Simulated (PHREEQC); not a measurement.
PHREEQC input (ion-association model, wateq4f.dat):

```
SOLUTION 1
  temp 43
  units mg/kgw
  pH 2.04
  pe 11.5
  Na 49
  K 20.5
  Ca 182
  Mg 4.76
  Cl 53.9
  S(6) 1360 as SO4
  Sr 0.693
  Al 0.261
  Mn(2) 1.1
  N(5) 0.125 as NO3
  Ba 2.75
END
```

Output (species under 1e-12 mol/kgw left out):

```
Initial solution 1.

-----------------------------Solution composition------------------------------

	Elements           Molality       Moles

	Al                9.673e-06   9.673e-06
	Ba                2.002e-05   2.002e-05
	Ca                4.541e-03   4.541e-03
	Cl                1.520e-03   1.520e-03
	K                 5.243e-04   5.243e-04
	Mg                1.958e-04   1.958e-04
	Mn(2)             2.002e-05   2.002e-05
	N(5)              2.016e-06   2.016e-06
	Na                2.131e-03   2.131e-03
	S(6)              1.416e-02   1.416e-02
	Sr                7.909e-06   7.909e-06

----------------------------Description of solution----------------------------

                                       pH  =   2.040
                                       pe  =  11.500
                        Activity of water  =   0.999
                 Ionic strength (mol/kgw)  =   3.046e-02
                       Mass of water (kg)  =   1.000e+00
                 Total alkalinity (eq/kg)  =  -1.626e-02
                       Temperature (°C)  =  43.00
                  Electrical balance (eq)  =  -1.320e-03
 Percent error, 100*(Cat-|An|)/(Cat+|An|)  =  -3.25
                               Iterations  =   8
                                  Total H  = 1.110287e+02
                                  Total O  = 5.556285e+01

----------------------------Distribution of species----------------------------

                                               Log       Log       Log    mole V
   Species          Molality    Activity  Molality  Activity     Gamma  cm³/mol

   H+              1.048e-02   9.120e-03    -1.979    -2.040    -0.061      0.00
   OH-             4.533e-12   3.801e-12   -11.344   -11.420    -0.077     (0)
   H2O             5.551e+01   9.995e-01     1.744    -0.000     0.000     18.18
Al            9.673e-06
   AlSO4+          7.245e-06   6.124e-06    -5.140    -5.213    -0.073     (0)
   Al+3            1.532e-06   4.374e-07    -5.815    -6.359    -0.545     (0)
   Al(SO4)2-       8.809e-07   7.446e-07    -6.055    -6.128    -0.073     (0)
   AlHSO4+2        1.190e-08   6.044e-09    -7.925    -8.219    -0.294     (0)
   AlOH+2          2.807e-09   1.472e-09    -8.552    -8.832    -0.280     (0)
   Al(OH)2+        6.092e-12   5.183e-12   -11.215   -11.285    -0.070     (0)
Ba            2.002e-05
   Ba+2            1.045e-05   5.415e-06    -4.981    -5.266    -0.285     (0)
   BaSO4           9.576e-06   9.643e-06    -5.019    -5.016     0.003     (0)
Ca            4.541e-03
   Ca+2            3.093e-03   1.621e-03    -2.510    -2.790    -0.280     (0)
   CaSO4           1.338e-03   1.347e-03    -2.874    -2.871     0.003     (0)
   CaHSO4+         1.106e-04   9.340e-05    -3.956    -4.030    -0.074     (0)
Cl            1.520e-03
   Cl-             1.520e-03   1.276e-03    -2.818    -2.894    -0.076     (0)
   MnCl+           4.462e-08   3.786e-08    -7.350    -7.422    -0.071     (0)
   MnCl2           2.094e-11   2.109e-11   -10.679   -10.676     0.003     (0)
K             5.243e-04
   K+              5.075e-04   4.259e-04    -3.295    -3.371    -0.076     (0)
   KSO4-           1.681e-05   1.430e-05    -4.775    -4.845    -0.070     (0)
Mg            1.958e-04
   Mg+2            1.163e-04   6.203e-05    -3.934    -4.207    -0.273     (0)
   MgSO4           7.945e-05   8.001e-05    -4.100    -4.097     0.003     (0)
Mn(2)         2.002e-05
   Mn+2            1.366e-05   7.283e-06    -4.865    -5.138    -0.273     (0)
   MnSO4           6.317e-06   6.362e-06    -5.199    -5.196     0.003     (0)
   MnCl+           4.462e-08   3.786e-08    -7.350    -7.422    -0.071     (0)
   MnCl2           2.094e-11   2.109e-11   -10.679   -10.676     0.003     (0)
N(5)          2.016e-06
   NO3-            2.016e-06   1.683e-06    -5.696    -5.774    -0.078     (0)
Na            2.131e-03
   Na+             2.090e-03   1.769e-03    -2.680    -2.752    -0.072     (0)
   NaSO4-          4.123e-05   3.509e-05    -4.385    -4.455    -0.070     (0)
S(6)          1.416e-02
   SO4-2           6.876e-03   3.553e-03    -2.163    -2.449    -0.287     (0)
   HSO4-           5.669e-03   4.791e-03    -2.247    -2.320    -0.073     (0)
   CaSO4           1.338e-03   1.347e-03    -2.874    -2.871     0.003     (0)
   CaHSO4+         1.106e-04   9.340e-05    -3.956    -4.030    -0.074     (0)
   MgSO4           7.945e-05   8.001e-05    -4.100    -4.097     0.003     (0)
   NaSO4-          4.123e-05   3.509e-05    -4.385    -4.455    -0.070     (0)
   KSO4-           1.681e-05   1.430e-05    -4.775    -4.845    -0.070     (0)
   BaSO4           9.576e-06   9.643e-06    -5.019    -5.016     0.003     (0)
   AlSO4+          7.245e-06   6.124e-06    -5.140    -5.213    -0.073     (0)
   MnSO4           6.317e-06   6.362e-06    -5.199    -5.196     0.003     (0)
   SrSO4           2.426e-06   2.443e-06    -5.615    -5.612     0.003     (0)
   Al(SO4)2-       8.809e-07   7.446e-07    -6.055    -6.128    -0.073     (0)
   AlHSO4+2        1.190e-08   6.044e-09    -7.925    -8.219    -0.294     (0)
Sr            7.909e-06
   Sr+2            5.483e-06   2.888e-06    -5.261    -5.539    -0.278     (0)
   SrSO4           2.426e-06   2.443e-06    -5.615    -5.612     0.003     (0)

------------------------------Saturation indices-------------------------------

  Phase               SI** log IAP   log K(316 K,   1 atm)

  Al(OH)3(a)       -9.93     -0.24    9.69  Al(OH)3
  AlumK            -9.76    -14.63   -4.87  KAl(SO4)2:12H2O
  Alunite         -11.61    -15.11   -3.50  KAl3(SO4)2(OH)6
  Barite            2.03     -7.72   -9.74  BaSO4
  Basaluminite    -30.19     -7.49   22.70  Al4(OH)10SO4
  Birnessite      -17.58     26.02   43.60  MnO2
  Boehmite         -7.65     -0.24    7.41  AlOOH
  Brucite         -15.84     -0.13   15.71  Mg(OH)2
  Celestite        -1.29     -7.99   -6.70  SrSO4
  Diaspore         -6.09     -0.24    5.85  AlOOH
  Epsomite         -4.64     -6.66   -2.02  MgSO4:7H2O
  Gibbsite         -7.40     -0.24    7.16  Al(OH)3
  Gypsum           -0.64     -5.24   -4.60  CaSO4:2H2O
  H2(g)           -27.08    -30.30   -3.22  H2
  H2O(g)           -1.07     -0.00    1.07  H2O
  Halite           -7.27     -5.65    1.62  NaCl
  Hausmannite     -32.92     23.91   56.83  Mn3O4
  Jurbanite        -3.54     -6.77   -3.23  AlOHSO4
  Manganite       -12.86     12.48   25.34  MnOOH
  Mirabilite       -7.63     -7.96   -0.32  Na2SO4:10H2O
  MnCl2:4H2O      -14.36    -10.93    3.44  MnCl2:4H2O
  MnSO4            -9.61     -7.59    2.02  MnSO4
  Nsutite         -16.54     26.02   42.56  MnO2
  O2(g)           -23.30    -26.30   -3.00  O2
  Portlandite     -20.22      1.29   21.51  Ca(OH)2
  Pyrochroite     -16.26     -1.06   15.20  Mn(OH)2
  Pyrolusite      -12.64     26.02   38.66  MnO2
  Thenardite       -7.75     -7.95   -0.20  Na2SO4

**For a gas, SI = log10(fugacity). Fugacity = pressure * phi / 1 atm.
  For ideal gases, phi = 1.
```

No solid was allowed to form. Examples of supersaturated solids here: Barite. Others may be too. Constants without temperature data keep their 25 °C values here. Rows of some solids may be left out of the saturation table. Solids whose constants lack an enthalpy keep their 25 °C log K in the table.
